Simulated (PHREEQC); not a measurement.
Predominance of As at 25 °C: total As 0.001 mol/kgw, in an inert sodium salt; pH is set by adding NaOH or an inert acid, and the ionic strength runs from 0.10 to 0.25 mol/kgw over the map. No CO2 enters from the air. The second axis is pe, inside the stability field of water, with full redox equilibrium. Solids allowed: Arsenolite, As_native. Others were left out.  Each point names the form that holds most of the As.

Computed with PHREEQC (ion-association model, wateq4f.dat).

Which form predominates at each of these points? (1) pH 1, pe 17 (Eh 1.01 V); (2) pH 5, pe 8 (Eh 0.47 V); (3) pH 7, pe -2 (Eh -0.12 V); (4) pH 8, pe 10 (Eh 0.59 V); (5) pH 10, pe 9 (Eh 0.53 V); (6) pH 5, pe -3 (Eh -0.18 V); (7) pH 3, pe 2 (Eh 0.12 V).

(1) H3AsO4 (aq); (2) H2AsO4-; (3) H3AsO3 (aq); (4) HAsO4-2; (5) HAsO4-2; (6) As_native (solid); (7) H3AsO3 (aq).

Phases and species missing from the database can't appear, and slow reactions may keep a real system off this map.
